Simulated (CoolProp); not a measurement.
A single-stage vapour-compression cycle with diethyl ether: evaporating at 291.15 K (dew point), condensing at 346.15 K (bubble point), superheat 10 K, subcooling 8 K, compressor efficiency 0.9, no pressure losses. Each further row changes one setting.

The numbers come from the reference Helmholtz-energy equation of state, Thol 2014 in CoolProp.

```
case                              cooling COP  pressure ratio  discharge temperature (K)  refrigerating effect (kJ/kg)  volumetric capacity (kJ/m³)
--------------------------------  -----------  --------------  -------------------------  ----------------------------  ---------------------------
as stated                          (withheld)            6.16                      347.9                           276                          456
evaporating temperature 296.15 K   (withheld)            5.05                      348.2                    (withheld)                          564
condensing temperature 341.15 K    (withheld)      (withheld)                      344.1                           289                          476
subcooling 13 K                    (withheld)            6.16                      347.9                           289                          476
superheat 20 K                     (withheld)            6.16                      357.9                           293                   (withheld)
compressor efficiency 0.8                3.57            6.16                      352.3                           276                          456
```

Q: What belongs in the gaps?

A: 
- as stated, cooling COP: 4.01
- evaporating temperature 296.15 K, cooling COP: 4.60
- evaporating temperature 296.15 K, refrigerating effect (kJ/kg): 284
- condensing temperature 341.15 K, cooling COP: 4.54
- condensing temperature 341.15 K, pressure ratio: 5.37
- subcooling 13 K, cooling COP: 4.19
- superheat 20 K, cooling COP: 4.10
- superheat 20 K, volumetric capacity (kJ/m³): 467
